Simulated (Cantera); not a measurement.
## Equilibrium for oxide etching and cleaning by halides: SiO2 + SiCl4 + H2

Charge: 1 mol SiO2, 1 mol SiCl4, 16 mol H2.

These are equilibrium values from Cantera (NASA tables, ideal gas, pure condensed phases), not measurements of a reactor. Candidate condensed phases: H2O, Si, SiO2; 30 gas species. Mutual solubility and eutectic melting of coexisting phases are not modelled. The tables' values for SiCl3 are old estimates. The tables hold silica as quartz up to 1696 K and as liquid above; real silica turns to tridymite and cristobalite and melts near 1996 K. The numbers say what is thermodynamically allowed, not how fast it happens.

Question: Map the stable condensed phases over T = 525, 625, 725, 825, 925, 1025, 1125, 1225, 1325, 1425, 1525, 1625 °C and P in Pa = 1, 3.2, 10, 32, 100, 320, 1000, 3200, 10000, 32000, 100000.

Answer: 
```
T in °C \ P in Pa
              1    3.2     10     32    100    320   1000   3200  10000  32000 100000
   1625       A      A      A      A      A      A      A      A      B      B      B
   1525       A      A      A      A      A      A      A      B      B      B      B
   1425       A      A      A      A      A      A      B      B      B      B      B
   1325       A      A      A      A      B      B      B      B      B      B      C
   1225       A      A      A      B      B      B      B      B      C      C      C
   1125       A      B      B      B      B      B      C      C      C      C      C
   1025       B      B      B      B      C      C      C      C      C      C      C
    925       B      C      C      C      C      C      C      C      C      C      B
    825       C      C      C      C      C      C      C      C      C      B      B
    725       C      C      C      C      C      C      C      C      B      B      B
    625       C      C      C      C      C      C      B      B      B      B      B
    525       C      C      C      C      B      B      B      B      B      B      B
```
A: gas only; B: SiO2; C: Si + SiO2.
